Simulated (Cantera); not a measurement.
An adiabatic, constant-volume homogeneous reactor starts with C2H4 : O2 : N2 = 1 : 2 : 7.52 (molar parts), equivalence ratio 1.5, at 1700 K and 17.8 atm. Integrator tolerance rtol = 1e-08.

Model: GRI-Mech 3.0 (53 species, 325 reactions), integrated in Cantera. GRI-Mech 3.0 was tuned for natural gas; its chemistry of ethylene as a main component is partial and can be far from experiment. The pressure lies above the range GRI-Mech 3.0 was tuned for (to about 10 atm). Above 3000 K some thermodynamic fits are extrapolated.

Q: What does this change do: initial temperature 1700 to 950 K?

A: 
```tsv
quantity	before	after
time of steepest temperature rise	1.18 µs	70.5 ms
temperature at 0.400 s	3435 K	3077 K
equilibrium temperature	3435 K	3077 K
x(C2H4) at 0.400 s	<1e-12 (gas-phase equilibrium <1e-12)	<1e-12 (gas-phase equilibrium <1e-12)
x(O2) at 0.400 s	0.00271 (gas-phase equilibrium 0.00271)	0.000351 (gas-phase equilibrium 0.000351)
x(N2O) at 0.400 s	2.58e-6 (gas-phase equilibrium 2.58e-6)	8.03e-7 (gas-phase equilibrium 8.03e-7)
x(C2H6) at 0.400 s	<1e-12 (gas-phase equilibrium <1e-12)	<1e-12 (gas-phase equilibrium <1e-12)
x(H2) at 0.400 s	0.0497 (gas-phase equilibrium 0.0497)	0.0467 (gas-phase equilibrium 0.0467)
x(CH2O) at 0.400 s	1.13e-7 (gas-phase equilibrium 1.13e-7)	1.57e-7 (gas-phase equilibrium 1.57e-7)
```
Below about 1000 K GRI-Mech 3.0 lacks low-temperature oxidation paths.
